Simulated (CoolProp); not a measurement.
CHF3 (R23) at 298.15 K and 7.5 MPa is throttled through a valve to 2.74 MPa with no heat exchange. Each further row changes one setting.

The numbers come from the reference Helmholtz-energy equation of state, Penoncello 2003 in CoolProp.

```tsv
case	temperature change (K)	final phase	final density (kg/m³)
as stated	-21.5	two-phase, vapour fraction 0.253	380
outlet pressure 0.822 MPa	-60.8	two-phase, vapour fraction 0.486	69.7
outlet pressure 3.56 MPa	-11.3	two-phase, vapour fraction 0.122	628
```
